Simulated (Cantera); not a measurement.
## Stirred combustor or abatement burner

A perfectly stirred reactor is fed with 9.51 % C₂H₄, 19.0 % O₂, 71.5 % N₂, equivalence ratio 1.5, at 34000 Pa; it is adiabatic with a 623 K inlet, and is followed from long to short residence time, starting on the burning branch (τ in s: 0.2, 0.098, 0.048, 0.023, 0.012, 0.0056, 0.0028, 0.0014, 0.00066, 0.00033, 0.00016, 7.8e-05, 3.8e-05).

Detailed kinetics in Cantera: GRI-Mech 3.0 (53 species, 325 reactions). GRI-Mech 3.0 was tuned for natural gas; its chemistry of ethylene as a main component is partial and can be far from experiment.

```
τ (s)    T (K)    x C₂H₄      x O₂   x H₂O₂    x C₂H     x OH     x CH₃    x C₂H₆
-------  -----  --------  --------  -------  -------  -------  --------  --------
0.20      2369   9.07e-7  0.000296  6.66e-9  7.63e-8  0.00294   1.33e-6    <1e-12
0.098     2359   1.68e-6  0.000380  7.65e-9  1.38e-7  0.00326   2.16e-6  1.31e-12
0.048     2346   3.07e-6  0.000510  8.96e-9  2.42e-7  0.00368   3.37e-6  2.71e-12
0.023     2330   5.69e-6  0.000701  1.06e-8  4.28e-7  0.00416   5.30e-6  5.78e-12
0.012     2314   9.91e-6  0.000924  1.22e-8  7.13e-7  0.00458   8.09e-6  1.18e-11
0.0056    2295   1.95e-5   0.00126  1.42e-8  1.33e-6  0.00500   1.40e-5  2.98e-11
0.0028    2280   3.70e-5   0.00169  1.62e-8  2.39e-6  0.00527   2.43e-5  7.91e-11
0.0014    2264   7.24e-5   0.00237  1.90e-8  4.40e-6  0.00543   4.42e-5  2.40e-10
0.00066   2244  0.000156   0.00373  2.46e-8  8.51e-6  0.00548   8.70e-5  9.29e-10
0.00033   2213  0.000330   0.00618  3.74e-8  1.50e-5  0.00539  0.000164   3.71e-9
0.00016   2151  0.000790    0.0116  7.87e-8  2.45e-5  0.00506  0.000324   1.99e-8
7.8e-5    1998   0.00258    0.0260  2.67e-7  2.91e-5  0.00389  0.000721   2.57e-7
3.8e-5     623    0.0951     0.190   <1e-12   <1e-12   <1e-12    <1e-12    <1e-12
```
x: mole fraction; the columns are a selection and need not sum to one.
